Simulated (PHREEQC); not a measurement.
Predominance of Fe at 25 °C: total Fe 0.0008 mol/kgw, in an inert sodium salt; pH is set by adding NaOH or an inert acid, and the ionic strength runs from 0.013 to 0.15 mol/kgw over the map. No CO2 enters from the air. The second axis is pe, inside the stability field of water, with full redox equilibrium. Solids allowed: Goethite, Magnetite. Others were left out.  Each point names the form that holds most of the Fe.

Equilibrium calculation in PHREEQC: ion-association model, wateq4f.dat.

**Question.** At pe = -5.5, how does the predominant form change with pH (grid from 6 to 13, step 1)?

**Answer.** Fe+2 at pH 6; Magnetite (solid) at pH 7 to 11; Goethite (solid) at pH 12 to 13.

**Question.** At pe = 17, how does the predominant form change with pH (grid from 1 to 3, step 1)?

**Answer.** Fe+3 at pH 1; Goethite (solid) at pH 2 to 3.

Phases and species missing from the database can't appear, and slow reactions may keep a real system off this map.  Solid Fe(OH)2 and iron metal are not in the database.
